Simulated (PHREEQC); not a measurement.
Part of a PHREEQC output (ion-association model, wateq4f.dat) (species under 1e-09 mol/kgw left out):

```
Initial solution 1.

-----------------------------Solution composition------------------------------

	Elements           Molality       Moles

	C(4)              1.600e-04   1.600e-04
	Cs                1.300e-02   1.300e-02

----------------------------Description of solution----------------------------

                                       pH  =  12.051      Charge balance
                                       pe  =   4.000
                        Activity of water  =   1.000
                 Ionic strength (mol/kgw)  =   1.316e-02
                       Mass of water (kg)  =   1.000e+00
                 Total alkalinity (eq/kg)  =   1.300e-02
                       Total CO2 (mol/kg)  =   1.600e-04
                       Temperature (°C)  =  25.00
                  Electrical balance (eq)  =  -1.392e-12
 Percent error, 100*(Cat-|An|)/(Cat+|An|)  =  -0.00
                               Iterations  =  10
                                  Total H  = 1.110251e+02
                                  Total O  = 5.551938e+01

----------------------------Distribution of species----------------------------

                                               Log       Log       Log    mole V
   Species          Molality    Activity  Molality  Activity     Gamma  cm³/mol

   OH-             1.268e-02   1.126e-02    -1.897    -1.948    -0.052     (0)
   H2O             5.551e+01   9.996e-01     1.744    -0.000     0.000     18.07
C(4)          1.600e-04
   CO3-2           1.579e-04   1.009e-04    -3.802    -3.996    -0.194     (0)
   HCO3-           2.138e-06   1.912e-06    -5.670    -5.719    -0.049     (0)
Cs            1.300e-02
   Cs+             1.300e-02   1.157e-02    -1.886    -1.937    -0.050     (0)

------------------------------Saturation indices-------------------------------

  Phase               SI** log IAP   log K(298 K,   1 atm)

  CO2(g)           -9.95    -11.42   -1.47  CO2
  H2(g)           -32.10    -35.25   -3.15  H2
  H2O(g)           -1.51     -0.00    1.51  H2O
  O2(g)           -18.98    -21.88   -2.89  O2

**For a gas, SI = log10(fugacity). Fugacity = pressure * phi / 1 atm.
  For ideal gases, phi = 1.
```

Problem. What share of the C does its main species hold, and what mean charge does dissolved C carry?

Solution. CO3-2 holds 99 % of the C; over all its species the charge per C is -1.99.

This is a speciation only: nothing precipitates in the calculation. Complexes and solids missing from the database can't appear. Rows of some solids may be left out of the saturation table. The pe isn't typed and stays at its default of 4, so the indices of metals, sulfur and redox gases mean little.
